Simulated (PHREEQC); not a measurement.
Make-up at 20 °C: 0.0017 mol/kgw H3PO4, 0.012 mol/kgw Na2CO3 and 0.00045 mol/kgw KCl. Closed to the air; pH follows from the charge balance.

All values are PHREEQC results (ion-association model, wateq4f.dat), not measurements.

This is a speciation only: nothing precipitates in the calculation.

### Question
Order these Na species by the share of Na that they hold, largest first: NaHCO3, NaCO3-, Na+, NaHPO4-.

### Answer
Na+ (95 %), NaCO3- (5.1 %), NaHPO4- (0.16 %), NaHCO3 (0.14 %)

### Question
Order these C species by the share of C that they hold, largest first: NaHCO3, HCO3-, NaCO3-, CO3-2.

### Answer
CO3-2 (59 %), HCO3- (30 %), NaCO3- (10 %), NaHCO3 (0.28 %)

The pH is 10.46 and the ionic strength 0.0320 mol/kgw. Species that the database lacks are ignored. H3PO4, which wateq4f.dat lacks, is added to it with the constant of phreeqc.dat.
